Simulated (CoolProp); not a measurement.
A simple Rankine cycle with acetone: condensing at 305.15 K, boiler at 2.97 MPa, turbine inlet 517.7 K, turbine efficiency 0.7, pump efficiency 0.7, no recuperator. Each further row changes one setting.

Computed with CoolProp (reference Helmholtz-energy equation of state, Lemmon 2006). It is a short technical equation, of lower accuracy than the large ones.

```csv
case,thermal efficiency (%),net work (kJ/kg),heat in (kJ/kg),turbine exit temperature (K),volume ratio over the turbine
as stated,19.7,156,796,381.3,71.9
turbine inlet 537.7 K,19.9,168,846,405.0,69.5
condensing temperature 297.15 K,20.6,167,813,373.8,98.9
boiler pressure 2.08 MPa,18.8,155,824,400.4,47.1
turbine efficiency 0.6,16.8,133,796,396.0,74.8
```
